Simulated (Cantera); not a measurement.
A perfectly stirred reactor is fed with 0.730 % C2H6, 0.641 % O2, 98.6 % N2, at 0.650 bar; it is held at 1550 K, and followed from long to short residence time.

Cantera simulation using GRI-Mech 3.0 (53 species, 325 reactions); the numbers are that mechanism's predictions, not measurements.

### Question
Predict: x(C2H6) at τ = 0.550 s; x(O2) at τ = 0.550 s; x(HCN) at τ = 0.550 s; x(H2) at τ = 0.550 s; x(H) at τ = 0.550 s; x(C2H6) at τ = 35.0 ms; x(O2) at τ = 35.0 ms; x(HCN) at τ = 35.0 ms; x(H2) at τ = 35.0 ms; x(H) at τ = 35.0 ms.

### Answer
```
Property                  Result
----------------------  --------
x(C2H6) at τ = 0.550 s   1.05e-5
x(O2) at τ = 0.550 s    0.000136
x(HCN) at τ = 0.550 s    8.40e-6
x(H2) at τ = 0.550 s      0.0101
x(H) at τ = 0.550 s      1.86e-5
x(C2H6) at τ = 35.0 ms   5.78e-5
x(O2) at τ = 35.0 ms    0.000549
x(HCN) at τ = 35.0 ms    1.33e-5
x(H2) at τ = 35.0 ms      0.0101
x(H) at τ = 35.0 ms      5.84e-5
```
